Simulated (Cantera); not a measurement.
A Cantera script and what it prints.

```python
import numpy as np
import cantera as ct

gas_names = """
    C CCL CCL2 CCL3 CCL4 CH CHCL CHCL3 CH2 CH2CL2 CH3 CH3CL CH4 C2 C2CL2 C2CL4 C2CL6 C2H C2HCL
    C2H2,acetylene C2H2,vinylidene C2H3,vinyl C2H4 C2H5 C2H6 C3 C3H3,propargyl C3H4,allene C3H4,propyne
    C3H4,cyclo- C3H5,allyl C3H6,propylene C3H6,cyclo- C3H7,n-propyl C3H7,i-propyl C3H8 C4 C4H2
    C4H4,1,3-cyclo- C4H6,butadiene C4H6,2-butyne C4H6,cyclo- C4H8,1-butene C4H8,cis2-buten
    C4H8,tr2-butene C4H8,isobutene C4H8,cyclo- C4H9,n-butyl C4H9,i-butyl C4H9,s-butyl C4H9,t-butyl
    C4H10,isobutane C4H10,n-butane C5 C5H6,1,3cyclo- C5H8,cyclo- C5H10,1-pentene C5H10,cyclo-
    C5H11,pentyl C5H11,t-pentyl C5H12,n-pentane C5H12,i-pentane CH3C(CH3)2CH3 C6H2 C6H5,phenyl C6H6
    C6H10,cyclo- C6H12,1-hexene C6H12,cyclo- C6H13,n-hexyl C7H7,benzyl C7H8 C7H14,1-heptene
    C7H15,n-heptyl C7H16,n-heptane C8H8,styrene C8H10,ethylbenz C8H16,1-octene C8H17,n-octyl
    C8H18,isooctane C8H18,n-octane C9H19,n-nonyl C10H8,naphthale C10H21,n-decyl C12H9,o-bipheny
    C12H10,bipheny CL CL2 H HCL H2 Ti TiCL TiCL2 TiCL3 TiCL4
""".split()
cond_names = """
    C(gr) C6H6(L) C7H8(L) C8H18(L),n-octa Ti(a) Ti(b) Ti(L) TiC(s) TiC(L) TiCL2(s) TiCL3(s) TiCL4(L)
""".split()


def load(file, names, dense=False):
    # The tables refer to 1 bar. Condensed volumes are neglected.
    table = {s.name: s for s in ct.Species.list_from_file(file)}
    out = []
    for n in names:
        d = dict(table[n].input_data)
        d["thermo"] = dict(d["thermo"], **{"reference-pressure": 1e5})
        if dense:
            d["equation-of-state"] = {"model": "constant-volume", "density": "1e6 g/cm^3"}
        out.append(ct.Species.from_dict(d))
    return out


gas = ct.Solution(thermo="ideal-gas", species=load("nasa_gas.yaml", gas_names))
cond = {s.name: ct.Solution(thermo="fixed-stoichiometry", species=[s], name=s.name)
        for s in load("nasa_condensed.yaml", cond_names, dense=True)}
atoms = {
    'TiCl4': {'Ti': 1, 'CL': 4},
    'CH4': {'C': 1, 'H': 4},
}
top_T = {'C(gr)': 4500, 'TiCL2(s)': 1300, 'TiCL3(s)': 1000}  # K; cautious upper limits of use, not melting points


def equilibrate(T, P, feed):
    n = {}
    for name, mol in feed.items():
        for a, k in atoms[name].items():
            n[a] = n.get(a, 0.0) + k * mol
    gas.TPX = T, P, n
    mass = sum(n.values()) * gas.mean_molecular_weight
    gas.equilibrate("TP")
    valid = [c for c in cond.values() if c.min_temp <= T <= top_T.get(c.name, c.max_temp)]
    mix = ct.Mixture([(gas, mass / gas.mean_molecular_weight)] + [(c, 0.0) for c in valid])
    mix.T, mix.P = T, P
    mix.equilibrate("TP", solver="vcs", rtol=1e-11, max_steps=5000)
    return mix


results = []
T = 1548  # K
P = 43  # Pa
for m in [0.11, 0.35, 0.6, 0.85, 1.1, 1.3, 1.6, 1.8, 2.1, 2.3, 2.6]:
    feed = {'TiCl4': 1, 'CH4': m}  # mol
    mix = equilibrate(T, P, feed)
    results.append((T, P, feed, dict(zip(mix.species_names, mix.species_moles))))
    x = sorted(zip(gas.X, gas.species_names), reverse=True)
    print(f"T = {T:g} K  P = {P:g} Pa  n(CH4) = {m:g} mol  gas = {mix.phase_moles(0):.4g} mol")
    print("   x: " + "  ".join(f"{s} {v:.3e}" for v, s in x if v > 0.001))
    print("   condensed (mol): " + ("  ".join(f"{mix.phase(i).name} {mix.phase_moles(i):.4g}"
          for i in range(1, mix.n_phases) if mix.phase_moles(i) > 1e-12) or "none"))
```

Result:

```
T = 1548 K  P = 43 Pa  n(CH4) = 0.11 mol  gas = 1.48 mol
   x: TiCL4 3.520e-01  TiCL3 3.229e-01  HCL 2.969e-01  CL 2.728e-02
   condensed (mol): C(gr) 0.11
T = 1548 K  P = 43 Pa  n(CH4) = 0.35 mol  gas = 2.216 mol
   x: HCL 5.842e-01  TiCL3 3.247e-01  TiCL4 5.844e-02  H2 2.367e-02  CL 4.503e-03  TiCL2 4.258e-03
   condensed (mol): C(gr) 0.2085  TiC(s) 0.1415
T = 1548 K  P = 43 Pa  n(CH4) = 0.6 mol  gas = 2.866 mol
   x: HCL 7.290e-01  TiCL3 1.828e-01  H2 5.405e-02  TiCL4 2.717e-02  CL 3.718e-03  TiCL2 2.904e-03
   condensed (mol): C(gr) 0.2102  TiC(s) 0.3898
T = 1548 K  P = 43 Pa  n(CH4) = 0.85 mol  gas = 3.487 mol
   x: HCL 7.875e-01  TiCL3 1.011e-01  H2 9.359e-02  TiCL4 1.234e-02  CL 3.052e-03  TiCL2 1.957e-03
   condensed (mol): C(gr) 0.2525  TiC(s) 0.5975
T = 1548 K  P = 43 Pa  n(CH4) = 1.1 mol  gas = 4.074 mol
   x: HCL 7.925e-01  H2 1.435e-01  TiCL3 5.428e-02  TiCL4 5.381e-03  CL 2.481e-03  TiCL2 1.292e-03
   condensed (mol): C(gr) 0.3483  TiC(s) 0.7517
T = 1548 K  P = 43 Pa  n(CH4) = 1.3 mol  gas = 4.519 mol
   x: HCL 7.711e-01  H2 1.894e-01  TiCL3 3.298e-02  TiCL4 2.770e-03  CL 2.101e-03
   condensed (mol): C(gr) 0.4657  TiC(s) 0.8342
T = 1548 K  P = 43 Pa  n(CH4) = 1.6 mol  gas = 5.158 mol
   x: HCL 7.186e-01  H2 2.607e-01  TiCL3 1.654e-02  CL 1.669e-03  TiCL4 1.103e-03
   condensed (mol): C(gr) 0.694  TiC(s) 0.906
T = 1548 K  P = 43 Pa  n(CH4) = 1.8 mol  gas = 5.572 mol
   x: HCL 6.799e-01  H2 3.057e-01  TiCL3 1.102e-02  CL 1.458e-03
   condensed (mol): C(gr) 0.8674  TiC(s) 0.9325
T = 1548 K  P = 43 Pa  n(CH4) = 2.1 mol  gas = 6.185 mol
   x: HCL 6.242e-01  H2 3.666e-01  TiCL3 6.497e-03  CL 1.222e-03
   condensed (mol): C(gr) 1.144  TiC(s) 0.9559
T = 1548 K  P = 43 Pa  n(CH4) = 2.3 mol  gas = 6.59 mol
   x: HCL 5.902e-01  H2 4.025e-01  TiCL3 4.776e-03  CL 1.103e-03
   condensed (mol): C(gr) 1.334  TiC(s) 0.9655
T = 1548 K  P = 43 Pa  n(CH4) = 2.6 mol  gas = 7.195 mol
   x: HCL 5.446e-01  H2 4.499e-01  TiCL3 3.174e-03
   condensed (mol): C(gr) 1.625  TiC(s) 0.9749
```

These are equilibrium values from Cantera (NASA tables, ideal gas, pure condensed phases), not measurements of a reactor. The tables' values for TiCl2 are old estimates; treat these amounts as uncertain. TiC: taken at fixed stoichiometry.
